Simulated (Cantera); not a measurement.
Cantera with NASA thermochemical tables; ideal gases at 1 bar, condensed phases pure. Values are per mole of reaction as written; species without (g) are pure solids or liquids, kept so even where they would boil at 1 bar.

Problem. Between 300 and 598 K, where is each reaction favourable under standard conditions?
- Ni₃S₂ + 2 S → Ni₃S₄
- Ni₃S₄ → S₂(g) + Ni₃S₂

Solution. 
- Ni₃S₂ + 2 S → Ni₃S₄: ΔG° is -81 kJ at 300 K and -75 kJ at 598 K; it stays negative (K > 1). ΔH° is -93 kJ and ΔS° -30 J/K at 598 K.
- Ni₃S₄ → S₂(g) + Ni₃S₂: ΔG° is 160 kJ at 300 K and 110 kJ at 598 K; it stays positive (K < 1). ΔH° is 207 kJ and ΔS° 161 J/K at 598 K.
